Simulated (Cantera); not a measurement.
What does this Cantera script print?

```python
import numpy as np
import cantera as ct

gas = ct.Solution("gri30.yaml")


def delay(T, t_max=10):
    gas.TPX = T, 100000, {'C2H4': 1, 'O2': 1.43, 'N2': 7.86}
    reactor = ct.IdealGasConstPressureReactor(gas, clone=False)
    net = ct.ReactorNet([reactor])
    net.rtol, net.atol = 1e-8, 1e-16
    while net.time < t_max:
        t_old, T_old = net.time, reactor.T
        net.step()
        if reactor.T > T + 400:  # ignition: a rise of 400 K
            return t_old + (T + 400 - T_old) / (reactor.T - T_old) * (net.time - t_old)
    return np.nan


taus = []
for T in [1300, 1350, 1400, 1450, 1500, 1550]:
    taus.append(delay(T))
    print(f"T0 = {T:6g} K   tau = {taus[-1]:.4e} s")
```

It prints:

```
T0 =   1300 K   tau = 1.1923e-04 s
T0 =   1350 K   tau = 7.6650e-05 s
T0 =   1400 K   tau = 5.4976e-05 s
T0 =   1450 K   tau = 4.2063e-05 s
T0 =   1500 K   tau = 3.3587e-05 s
T0 =   1550 K   tau = 2.7647e-05 s
```

Detailed kinetics in Cantera: GRI-Mech 3.0 (53 species, 325 reactions). GRI-Mech 3.0 was tuned for natural gas; its chemistry of ethylene as a main component is partial and can be far from experiment. Where the delays flatten at high temperature, the 400 K rule measures the pace of heat release, not the induction time.
